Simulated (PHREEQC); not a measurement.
PHREEQC input (ion-association model, phreeqc.dat):

```
SOLUTION 1
  temp 80
  units mol/kgw
  pH 7 charge
  S(6) 0.02603
  Cu(2) 0.026
  Na 6e-05
END
```

Output (species under 1e-12 mol/kgw left out):

```
Initial solution 1.

-----------------------------Solution composition------------------------------

	Elements           Molality       Moles

	Cu(2)             2.600e-02   2.600e-02
	Na                6.000e-05   6.000e-05
	S(6)              2.603e-02   2.603e-02

----------------------------Description of solution----------------------------

                                       pH  =   4.222      Charge balance
                                       pe  =   4.000
    Specific Conductance (µS/cm,  80°C)  = 7469
                        Density (g/cm³)  =   0.97581
                               Volume (L)  =   1.02906
                        Activity of water  =   0.999
                 Ionic strength (mol/kgw)  =   6.099e-02
                       Mass of water (kg)  =   1.000e+00
                 Total alkalinity (eq/kg)  =   3.876e-14
                       Temperature (°C)  =  80.00
                  Electrical balance (eq)  =  -2.380e-13
 Percent error, 100*(Cat-|An|)/(Cat+|An|)  =  -0.00
                               Iterations  =   9
                                  Total H  = 1.110129e+02
                                  Total O  = 5.561059e+01

----------------------------Distribution of species----------------------------

                                               Log       Log       Log    mole V
   Species          Molality    Activity  Molality  Activity     Gamma  cm³/mol

   H+              7.220e-05   5.998e-05    -4.141    -4.222    -0.081      0.00
   OH-             5.522e-09   4.295e-09    -8.258    -8.367    -0.109     -4.25
   H2O             5.551e+01   9.993e-01     1.744    -0.000     0.000     18.54
Cu(2)         2.600e-02
   Cu+2            1.509e-02   6.353e-03    -1.821    -2.197    -0.376    -27.45
   CuSO4           1.065e-02   1.080e-02    -1.973    -1.967     0.006     16.92
   Cu2(OH)2+2      1.268e-04   4.927e-05    -3.897    -4.307    -0.411     (0)
   CuOH+           1.350e-06   1.058e-06    -5.870    -5.975    -0.106     (0)
   Cu(OH)2         3.633e-08   3.684e-08    -7.440    -7.434     0.006     (0)
Na            6.000e-05
   Na+             5.767e-05   4.579e-05    -4.239    -4.339    -0.100      0.38
   NaSO4-          2.328e-06   1.861e-06    -5.633    -5.730    -0.097     11.33
S(6)          2.603e-02
   SO4-2           1.519e-02   6.043e-03    -1.818    -2.219    -0.400     16.34
   CuSO4           1.065e-02   1.080e-02    -1.973    -1.967     0.006     16.92
   HSO4-           1.829e-04   1.444e-04    -3.738    -3.840    -0.103     41.60
   NaSO4-          2.328e-06   1.861e-06    -5.633    -5.730    -0.097     11.33

------------------------------Saturation indices-------------------------------

  Phase               SI** log IAP   log K(353 K,   1 atm)

  H2(g)           -16.67    -19.79   -3.13  H2
  H2O(g)           -0.33     -0.00    0.33  H2O
  O2(g)           -34.70    -37.81   -3.11  O2

**For a gas, SI = log10(fugacity). Fugacity = pressure * phi / 1 atm.
  For ideal gases, phi = 1.
```

No solid was allowed to form. At this temperature some constants are extrapolated from 25 °C, and those without enthalpy data are left unchanged. Rows of some solids may be left out of the saturation table. The pe isn't typed and stays at its default of 4, so the indices of metals, sulfur and redox gases mean little. Solids whose constants lack an enthalpy keep their 25 °C log K in the table.
